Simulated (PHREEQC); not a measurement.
Model water analysis in mmol/kgw, 58 °C, pH 6.92: Na 52.7; K 2.59; Ca 8.81; Mg 3.98; Cl 72.2; S(6) 3.9; Alkalinity (meq/kgw) 0.0808; Ba 0.011; Br 0.678.

Valence states are taken as typed.

Computed with PHREEQC (Pitzer model, pitzer.dat).

No solid was allowed to form.

Problem. Order these C species by the share of C that they hold, largest first: CO2, HCO3-, CO3-2.

Solution. HCO3- (84 %), CO2 (16 %), CO3-2 (0.14 %)

The pH is 6.92 and the ionic strength 0.0975 mol/kgw. The solution is supersaturated, for example in Barite, so a real one may precipitate; this is no full list. Away from 25 °C the constants follow the database's enthalpies or fits; those with neither stay at their 25 °C values.
